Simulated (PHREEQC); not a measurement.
A made-up water analysis in mmol/kgw, 25 °C, pH 6.45, pe 12:

| constituent | mmol/kgw |
|---|---|
| Na | 0.0423 |
| K | 0.0167 |
| Ca | 0.0476 |
| Mg | 0.0106 |
| Cl | 0.0247 |
| S(6) | 0.0225 |
| Alkalinity (meq/kgw) | 0.106 |
| Ni | 0.00118 |
| Cu(2) | 3.63e-05 |
| Ba | 2.06e-05 |
| O(0) (counted as O atoms) | 0.000283 |

Na is adjusted to close the charge balance.
Valence states are taken as typed.

Model: ion-association model, wateq4f.dat, run in PHREEQC.

Each row changes one thing in this solution. No solid was allowed to form.

```csv
case,HCO3- (mol/kgw),CO2 (mol/kgw),Ni+2 (mol/kgw),CaSO4 (mol/kgw),NiCO3 (mol/kgw),CaHCO3+ (mol/kgw),SI of Tenorite (CuO),SI of Barite (BaSO4)
as made,0.000106,8.30e-5,1.06e-6,1.82e-7,1.01e-7,5.95e-8,-2.31,-2.44
pH from 6.45 to 6.75 at the same alkalinity,0.000106,___,9.78e-7,1.82e-7,1.84e-7,5.93e-8,-1.86,-2.44
pH from 6.45 to 7.45 at the same alkalinity,___,8.16e-6,6.04e-7,1.82e-7,5.63e-7,5.85e-8,-1.43,-2.44
all concentrations times 4 at the same typed pH,0.000420,0.000324,3.35e-6,2.43e-6,1.15e-6,___,___,-1.31
temperature from 25 to 65 °C at the same typed pH,0.000106,7.29e-5,1.01e-6,2.48e-7,1.48e-7,7.99e-8,-1.00,___
```

What belongs in the gaps?


- pH from 6.45 to 6.75 at the same alkalinity, CO2 (mol/kgw): 4.14e-5
- pH from 6.45 to 7.45 at the same alkalinity, HCO3- (mol/kgw): 0.000104
- all concentrations times 4 at the same typed pH, CaHCO3+ (mol/kgw): 8.69e-7
- all concentrations times 4 at the same typed pH, SI of Tenorite (CuO): -1.83
- temperature from 25 to 65 °C at the same typed pH, SI of Barite (BaSO4): -2.84

Complexes and solids missing from the database can't appear. Constants without temperature data keep their 25 °C values here. The database's constant for dissolved Cu(OH)2 is higher than later reviews accept. The database's nickel carbonate constants are estimates that later reviews lower a good deal.
